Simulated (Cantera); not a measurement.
A closed system holds: 1 mol CH₃Cl, equilibrated at 2350 K and 31.0 mbar.

Cantera equilibrium calculation (NASA polynomials, part measured and part estimated; ideal gas, pure solids and liquids). Candidate condensed phases: C, C₆H₆, C₇H₈, C₈H₁₈; 91 gas species. Rates play no part.

Base state: H₂ 0.469, HCl 0.446, H 0.0485, Cl 0.0331, C₂H₂ (acetylene) 0.00259, C₂HCl 2.18e-5, C₂H 1.37e-5 (mole fractions); condensed: C(graphite).

**Question.** What changes in the equilibrium state with this change: pressure from 31.0 mbar to 1.80 mbar?

**Answer.** 
```tsv
species	before	after
H₂	0.469	0.388
HCl	0.446	0.319
H	0.0485	0.183
Cl	0.0331	0.108
C₃	1.33e-6	2.29e-5
C	5.98e-7	1.03e-5
C(graphite), mol	0.989	0.989
```

**Question.** What changes in the equilibrium state with this change: CH₃Cl replaced by CHF₃?

**Answer.** 
| species | before | after |
|---|---|---|
| HF | 0 | 0.514 |
| CF₂ | 0 | 0.230 |
| F | 0 | 0.146 |
| H₂ | 0.469 | 1.18e-7 |
| HCl | 0.446 | 0 |
| CF₄ | 0 | 0.0977 |
| Cl | 0.0331 | 0 |
| H | 0.0485 | 2.43e-5 |
| CF₃ | 0 | 0.00899 |
| CF | 0 | 0.00292 |
| C₂H₂ (acetylene) | 0.00259 | <1e-9 |
| C(graphite), mol | 0.989 | 0.338 |
Gases not in the tables: C₂F₆ and larger saturated fluorocarbons.
